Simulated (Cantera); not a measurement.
An isothermal, constant-pressure homogeneous reactor starts with C₂H₄ : O₂ : N₂ = 0.021 : 0.011 : 1 (molar parts), equivalence ratio 5.7, at 1025 K and 1700000 Pa. Integrator tolerance rtol = 1e-08.

Computed with Cantera and GRI-Mech 3.0 (53 species, 325 reactions). GRI-Mech 3.0 was tuned for natural gas; its chemistry of ethylene as a main component is partial and can be far from experiment. GRI-Mech 3.0 stops at C3 and has no aromatics, soot or wall deposition, so with more carbon than oxygen in the feed, carbon stays in small species such as C2H2 where larger ones or solid carbon would form. The pressure lies above the range GRI-Mech 3.0 was tuned for (to about 10 atm).

### Question
What does this change do: pressure from 1700000 Pa to 101000 Pa?

### Answer
```csv
quantity,before,after
x(C₂H₄) at 3.00 s,0.0116 (gas-phase equilibrium 0.000182),0.0111 (gas-phase equilibrium 0.000394)
x(O₂) at 3.00 s,<1e-12 (gas-phase equilibrium <1e-12),8.80e-7 (gas-phase equilibrium <1e-12)
x(O) at 3.00 s,<1e-12 (gas-phase equilibrium <1e-12),<1e-12 (gas-phase equilibrium <1e-12)
x(NO) at 3.00 s,<1e-12 (gas-phase equilibrium <1e-12),3.93e-12 (gas-phase equilibrium <1e-12)
x(C₂H₂) at 3.00 s,0.000526 (gas-phase equilibrium 1.02e-5),0.000895 (gas-phase equilibrium 0.000161)
```
